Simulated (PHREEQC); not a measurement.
PHREEQC input (ion-association model, wateq4f.dat):

```
SOLUTION 1
  temp 85
  units mol/kgw
  pH 7 charge
  Cl 0.024268
  Fe(3) 0.0064
  Cu(2) 0.0025
END
```

Output (species under 1e-12 mol/kgw left out):

```
Initial solution 1.

-----------------------------Solution composition------------------------------

	Elements           Molality       Moles

	Cl                2.427e-02   2.427e-02
	Cu(2)             2.500e-03   2.500e-03
	Fe(3)             6.400e-03   6.400e-03

----------------------------Description of solution----------------------------

                                       pH  =   2.253      Charge balance
                                       pe  =   4.000
                        Activity of water  =   0.999
                 Ionic strength (mol/kgw)  =   3.219e-02
                       Mass of water (kg)  =   1.000e+00
                 Total alkalinity (eq/kg)  =  -1.287e-02
                       Temperature (°C)  =  85.00
                  Electrical balance (eq)  =  -3.162e-13
 Percent error, 100*(Cat-|An|)/(Cat+|An|)  =  -0.00
                               Iterations  =  13
                                  Total H  = 1.110254e+02
                                  Total O  = 5.551266e+01

----------------------------Distribution of species----------------------------

                                               Log       Log       Log    mole V
   Species          Molality    Activity  Molality  Activity     Gamma  cm³/mol

   H+              6.511e-03   5.580e-03    -2.186    -2.253    -0.067      0.00
   OH-             6.600e-11   5.421e-11   -10.180   -10.266    -0.086     (0)
   H2O             5.551e+01   9.994e-01     1.744    -0.000     0.000     18.60
Cl            2.427e-02
   Cl-             2.307e-02   1.897e-02    -1.637    -1.722    -0.085     (0)
   CuCl+           6.520e-04   5.380e-04    -3.186    -3.269    -0.083     (0)
   FeCl+2          5.169e-04   2.485e-04    -3.287    -3.605    -0.318     (0)
   CuCl2           9.336e-06   9.406e-06    -5.030    -5.027     0.003     (0)
   FeCl2+          5.225e-06   4.323e-06    -5.282    -5.364    -0.082     (0)
   FeCl3           8.139e-09   8.199e-09    -8.089    -8.086     0.003     (0)
   CuCl3-          1.859e-09   1.534e-09    -8.731    -8.814    -0.083     (0)
Cu(2)         2.500e-03
   Cu+2            1.839e-03   9.133e-04    -2.735    -3.039    -0.304     (0)
   CuCl+           6.520e-04   5.380e-04    -3.186    -3.269    -0.083     (0)
   CuCl2           9.336e-06   9.406e-06    -5.030    -5.027     0.003     (0)
   CuOH+           1.982e-09   1.636e-09    -8.703    -8.786    -0.083     (0)
   CuCl3-          1.859e-09   1.534e-09    -8.731    -8.814    -0.083     (0)
   Cu2(OH)2+2      3.561e-10   1.668e-10    -9.448    -9.778    -0.329     (0)
Fe(3)         6.400e-03
   FeOH+2          4.054e-03   1.949e-03    -2.392    -2.710    -0.318     (0)
   Fe(OH)2+        9.198e-04   7.685e-04    -3.036    -3.114    -0.078     (0)
   FeCl+2          5.169e-04   2.485e-04    -3.287    -3.605    -0.318     (0)
   Fe+3            3.571e-04   8.906e-05    -3.447    -4.050    -0.603     (0)
   Fe2(OH)2+4      2.697e-04   1.298e-05    -3.569    -4.887    -1.318     (0)
   FeCl2+          5.225e-06   4.323e-06    -5.282    -5.364    -0.082     (0)
   Fe3(OH)4+5      2.378e-06   2.076e-08    -5.624    -7.683    -2.059     (0)
   Fe(OH)3         1.552e-07   1.564e-07    -6.809    -6.806     0.003     (0)
   FeCl3           8.139e-09   8.199e-09    -8.089    -8.086     0.003     (0)

------------------------------Saturation indices-------------------------------

  Phase               SI** log IAP   log K(358 K,   1 atm)

  Atacamite        -6.09     -1.04    5.04  Cu2(OH)3Cl
  Cu(OH)2          -5.30      1.47    6.77  Cu(OH)2
  Fe(OH)2.7Cl.3     4.56      1.52   -3.04  Fe(OH)2.7Cl0.3
  Fe(OH)3(a)       -2.18      2.71    4.89  Fe(OH)3
  Goethite          5.49      2.71   -2.78  FeOOH
  H2(g)           -12.51    -15.87   -3.37  H2
  H2O(g)           -0.22     -0.00    0.22  H2O
  Hematite         13.21      5.42   -7.80  Fe2O3
  Maghemite        -0.97      5.42    6.39  Fe2O3
  Melanothallite   -8.70     -6.48    2.22  CuCl2
  O2(g)           -41.41    -44.52   -3.11  O2
  Tenorite         -4.28      1.47    5.75  CuO

**For a gas, SI = log10(fugacity). Fugacity = pressure * phi / 1 atm.
  For ideal gases, phi = 1.
```

Precipitation was switched off in this run. The solution is supersaturated, for example in Hematite (slow to form), Goethite (slow to form), so a real one may precipitate; this is no full list. Species that the database lacks are ignored. At this temperature some constants are extrapolated from 25 °C, and those without enthalpy data are left unchanged. Rows of some solids may be left out of the saturation table. The pe isn't typed and stays at its default of 4, so the indices of metals, sulfur and redox gases mean little. Solids whose constants lack an enthalpy keep their 25 °C log K in the table.
